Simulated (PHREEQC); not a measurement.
Make-up at 13 °C: 0.21 mmol/kgw Ag2SO4, 0.19 mmol/kgw KNO3 and 160 mmol/kgw Cu(NO3)2. Closed to the air; pH follows from the charge balance.

The numbers come from PHREEQC with the ion-association model, wateq4f.dat.

### Question
Give the saturation index SI = log(IAP/K) of Tenorite (CuO), Chalcanthite (CuSO4:5H2O), Cu(OH)2 (Cu(OH)2), Cu2(OH)3NO3 (Cu2(OH)3NO3), before anything precipitates. Which could form?

### Answer
Tenorite -0.90; Chalcanthite -3.46; Cu(OH)2 -1.92; Cu2(OH)3NO3 -0.39. All of them are undersaturated. (pH 4.29.)

Constants without temperature data keep their 25 °C values here.

A positive SI says that a solid can form, not how fast.
